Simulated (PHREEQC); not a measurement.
## Leach liquor: speciation

Dissolve 0.06 mol/kgw HCl, 0.0029 mol/kgw CuSO4 and 0.016 mol/kgw Fe2(SO4)3 at 25 °C. It is in equilibrium with CO2 at log p = 0 (atm). Otherwise closed; pH follows from the charge balance.

The numbers come from PHREEQC with the ion-association model, phreeqc.dat.

Q: Give the saturation index SI = log(IAP/K) of Hematite (Fe2O3), Fe(OH)3(a) (Fe(OH)3), Goethite (FeOOH), before anything precipitates. Which could form?

A: Hematite +6.12; Fe(OH)3(a) -3.84; Goethite +2.06. Supersaturated: Hematite, Goethite. (pH 1.46.)
